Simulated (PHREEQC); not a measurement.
Dissolve 0.825 mol/kgw HCl, 0.032 mol/kgw MgSO4 and 0.33 mol/kgw MgCl2 at 23 °C. Closed to the air; pH follows from the charge balance.

The numbers come from PHREEQC with the Pitzer model, pitzer.dat.

**Question.** Give the saturation index SI = log(IAP/K) of Epsomite (MgSO4:7H2O), Hexahydrite (MgSO4:6H2O), Bischofite (MgCl2:6H2O), before anything precipitates. Which could form?

**Answer.** Epsomite -2.78; Hexahydrite -3.06; Bischofite -5.59. All of them are undersaturated. (pH -0.04.)

In brines, pH and single-ion activities rest on the MacInnes convention.
